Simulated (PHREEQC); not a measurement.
Predominance of As at 25 °C: total As 1e-05 mol/kgw, F 0.00081, in an inert sodium salt; pH is set by adding NaOH or an inert acid, and the ionic strength runs from 0.10 to 0.25 mol/kgw over the map. No CO2 enters from the air. The second axis is pe, inside the stability field of water, with full redox equilibrium. Solids allowed: Arsenolite, As_native. Others were left out.  Each point names the form that holds most of the As.

The numbers come from PHREEQC with the ion-association model, wateq4f.dat.

### Question
At pe = 0, how does the predominant form change with pH (grid from 1 to 13, step 1)?

### Answer
As_native (solid) at pH 1 to 2; H3AsO3 (aq) at pH 3 to 7; HAsO4-2 at pH 8 to 11; AsO4-3 at pH 12 to 13.

### Question
At pe = -5, how does the predominant form change with pH (grid from 6 to 13, step 1)?

### Answer
As_native (solid) at pH 6 to 7; H3AsO3 (aq) at pH 8 to 9; HAsO4-2 at pH 10 to 11; AsO4-3 at pH 12 to 13.

Phases and species missing from the database can't appear, and slow reactions may keep a real system off this map.
